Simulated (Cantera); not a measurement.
Ignition delay

Mixture: 5.08 % C2H4, 12.7 % O2, 82.2 % N2, equivalence ratio 1.2, at 1.00 atm, adiabatic and at constant pressure. Ignition delay is the time to a rise of 400 K.

Computed with Cantera and GRI-Mech 3.0 (53 species, 325 reactions). GRI-Mech 3.0 was tuned for natural gas; its chemistry of ethylene as a main component is partial and can be far from experiment. Where the delays flatten at high temperature, the 400 K rule measures the pace of heat release, not the induction time.

```tsv
T0 (K)	delay (ms)
1100	10.0
1150	2.10
1200	0.542
1250	0.229
1300	0.136
1350	0.0929
1400	0.0688
1450	0.0535
1500	0.0430
1550	0.0354
```

* **apparent activation energy between 1450 and 1550 K**: 77 kJ/mol
